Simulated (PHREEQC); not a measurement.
0.021 mol of Quartz (SiO2) reacts with 1 kg of water at 25 °C by the database's rate law, with 59 m² per mol, salt factor 1. O2 is buffered at 0.21 atm. The system is closed to CO2. No other solid was allowed to form.

Base run: PHREEQC, ion-association model, phreeqc.dat. Each further column changes one thing. The table gives pH.

```tsv
time (s)	base	surface area ten times larger	temperature from 25 to 40 °C
2.50e7	7.00	6.98	6.76
7.50e7	6.99	6.95	6.75
1.00e8	6.99	6.94	6.74
1.50e8	6.99	6.92	6.73
2.00e8	6.98	6.90	6.72
2.25e8	6.98	6.89	6.72
2.75e8	6.98	6.88	6.71
3.25e8	6.97	6.87	6.70
3.50e8	6.97	6.86	6.70
4.00e8	6.97	6.85	6.69
```

 At this temperature some constants are extrapolated from 25 °C, and those without enthalpy data are left unchanged.
